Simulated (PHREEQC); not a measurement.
Part of a PHREEQC output (ion-association model, wateq4f.dat) (species under 1e-09 mol/kgw left out):

```
Initial solution 1.

-----------------------------Solution composition------------------------------

	Elements           Molality       Moles

	Na                8.000e-03   8.000e-03
	S(6)              8.000e-03   8.000e-03

----------------------------Description of solution----------------------------

                                       pH  =   2.274      Charge balance
                                       pe  =   4.000
                        Activity of water  =   1.000
                 Ionic strength (mol/kgw)  =   1.968e-02
                       Mass of water (kg)  =   1.000e+00
                 Total alkalinity (eq/kg)  =  -8.000e-03
                       Temperature (°C)  =  25.00
                  Electrical balance (eq)  =   2.506e-11
 Percent error, 100*(Cat-|An|)/(Cat+|An|)  =   0.00
                               Iterations  =   9
                                  Total H  = 1.110204e+02
                                  Total O  = 5.553822e+01

----------------------------Distribution of species----------------------------

                                               Log       Log       Log    mole V
   Species          Molality    Activity  Molality  Activity     Gamma  cm³/mol

   H+              5.977e-03   5.320e-03    -2.224    -2.274    -0.051      0.00
   H2O             5.551e+01   9.996e-01     1.744    -0.000     0.000     18.07
Na            8.000e-03
   Na+             7.866e-03   6.868e-03    -2.104    -2.163    -0.059     (0)
   NaSO4-          1.341e-04   1.175e-04    -3.873    -3.930    -0.057     (0)
S(6)          8.000e-03
   SO4-2           5.842e-03   3.413e-03    -2.233    -2.467    -0.233     (0)
   HSO4-           2.023e-03   1.765e-03    -2.694    -2.753    -0.059     (0)
   NaSO4-          1.341e-04   1.175e-04    -3.873    -3.930    -0.057     (0)

------------------------------Saturation indices-------------------------------

  Phase               SI** log IAP   log K(298 K,   1 atm)

  H2(g)           -12.55    -15.70   -3.15  H2
  H2O(g)           -1.51     -0.00    1.51  H2O
  Mirabilite       -5.68     -6.79   -1.11  Na2SO4:10H2O
  O2(g)           -58.09    -60.98   -2.89  O2
  Thenardite       -6.61     -6.79   -0.18  Na2SO4

**For a gas, SI = log10(fugacity). Fugacity = pressure * phi / 1 atm.
  For ideal gases, phi = 1.
```

**Question.** What share of the Na does its main species hold, and what mean charge does dissolved Na carry?

**Answer.** Na+ holds 98 % of the Na; over all its species the charge per Na is 0.97.

This is a speciation only: nothing precipitates in the calculation. Rows of some solids may be left out of the saturation table. The pe isn't typed and stays at its default of 4, so the indices of metals, sulfur and redox gases mean little.
